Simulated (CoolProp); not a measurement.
The fluid at 295.44 K and 0.352 MPa (liquid) is heated at constant pressure to 363.7 K. The same conditions are run with several fluids, on thermodynamics alone (safety and materials aside).

Model: reference Helmholtz-energy equation of state of each fluid (propylene glycol: Eisenbach 2021; cis-2-butene: Lemmon 2005; diethyl ether: Thol 2014; R1336mzz(Z): McLinden 2020; R236EA: Rui 2013), in CoolProp.

```tsv
fluid	heat (kJ/kg)	final phase	final density (kg/m³)
propylene glycol	182	liquid	981
cis-2-butene	502	gas	6.91
diethyl ether	478	gas	9.45
R1336mzz(Z)	227	gas	21.2
R236EA	218	gas	18.8
```
